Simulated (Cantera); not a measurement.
Standard-state values (1 bar) from the NASA 1993 polynomials, evaluated with Cantera. Values are per mole of reaction as written; species without (g) are pure solids or liquids, kept so even where they would boil at 1 bar.

6 HCl(g) + 2 Fe → 6 H(g) + Fe2Cl6(g)

| T (K) | ΔH° (kJ) | ΔS° (J/K) | ΔG° (kJ) | log10 K |
|---|---|---|---|---|
| 300 | 1207.6 | 49.6 | 1192.7 | -207.66 |
| 750 | 1237.4 | 111.6 | 1153.7 | -80.35 |
| 800 | 1240.0 | 115.0 | 1148.0 | -74.95 |
| 850 | 1242.3 | 117.8 | 1142.2 | -70.19 |
| 900 | (withheld) | (withheld) | (withheld) | (withheld) |
| 950 | 1245.8 | 121.7 | 1130.2 | -62.14 |
| 1000 | (withheld) | (withheld) | (withheld) | (withheld) |

**Question.** Fill in the missing entries.

**Answer.** 
- 900, ΔH° (kJ): 1244.3
- 900, ΔS° (J/K): 120.0
- 900, ΔG° (kJ): 1136.2
- 900, log10 K: -65.94
- 1000, ΔH° (kJ): 1246.7
- 1000, ΔS° (J/K): 122.6
- 1000, ΔG° (kJ): 1124.1
- 1000, log10 K: -58.71
